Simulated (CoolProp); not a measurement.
R1234ze(E) at 298.15 K and 0.262 MPa flows at 8.2 m/s in a round tube of 25 mm bore and 15 µm roughness, fully developed (64/Re and Nu = 3.66 if laminar; Colebrook and Gnielinski if turbulent). Each further row changes one setting.

Computed with CoolProp (reference Helmholtz-energy equation of state, Thol 2016).

| case | Reynolds number | Darcy friction factor | pressure drop (Pa/m) | heat-transfer coefficient (W/(m² K)) | mass flow (kg/h) |
|---|---|---|---|---|---|
| as stated | 213000 | 0.0192 | 333 | 250 | 186 |
| velocity 16.4 m/s | 427000 | 0.0184 | 1270 | 478 | 373 |
| diameter 50 mm | 427000 | 0.0165 | 142 | 213 | 746 |

Viscosity comes from a separate model (Bell 2016), an estimate that may be off by 10 % or more. Thermal conductivity comes from a separate model (Perkins 2011).
